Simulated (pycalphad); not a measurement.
CALPHAD calculation (pycalphad, COST 507 light-alloy database (1999)), 1 atm. The data set is of 1999 and partly superseded. Phase fractions are per mole of atoms.

Give the equilibrium state of N-0.3863B (wt.%) at 1647 °C.


```
T = 1920.00 K, P = 101325 Pa, N = 1 mol of atoms
G = -213402 J/mol, H = 25444 J/mol, S = 124.40 J/(mol K)  (SER reference)
chemical potentials (J/mol): N -213843, B -125558
phase             fraction       x(N)       x(B)
GAS                 0.9900     1.0000    1.9e-11
BN_HP4              0.0100     0.5000     0.5000
```

Database names, with the compositions (at.%) that they take in these runs: BN_HP4: N 50 B 50.
